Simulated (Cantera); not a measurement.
An isothermal, constant-pressure homogeneous reactor starts with 1.36 % C₂H₆, 1.65 % O₂, 97.0 % N₂, equivalence ratio 2.9, at 950 K and 101000 Pa.

Cantera simulation using GRI-Mech 3.0 (53 species, 325 reactions); the numbers are that mechanism's predictions, not measurements. Below about 1000 K GRI-Mech 3.0 lacks low-temperature oxidation paths.

One state of this run: x C₂H₆ = 0.000350; x O₂ = 5.26e-7; x CH₂CO = 0.000128; x CO = 0.0113; x HO₂ = 2.32e-10. x: mole fraction; the columns are a selection and need not sum to one.

Question: Which value of t (s) does it belong to?
A. 20.0
B. 0.150
C. 0.0212
D. 0.000424

Answer: A, 20.0
